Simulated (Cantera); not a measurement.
An isothermal, constant-pressure homogeneous reactor starts with C2H6 : O2 : N2 = 0.0042 : 0.014 : 1 (molar parts), equivalence ratio 1.1, at 1075 K and 1350 Torr.

Computed with Cantera and GRI-Mech 3.0 (53 species, 325 reactions).

One state of this run: x C2H6 = <1e-12; x O2 = 2.44e-5; x N2O = 6.11e-8; x CH4 = 5.50e-10; x H = 2.47e-5; x HCN = 4.40e-10. x: mole fraction; the columns are a selection and need not sum to one.

Task: Which value of t (s) does it belong to?
(A) 0.00124
(B) 0.0211
(C) 0.176
(D) 0.00251

Result: C, 0.176
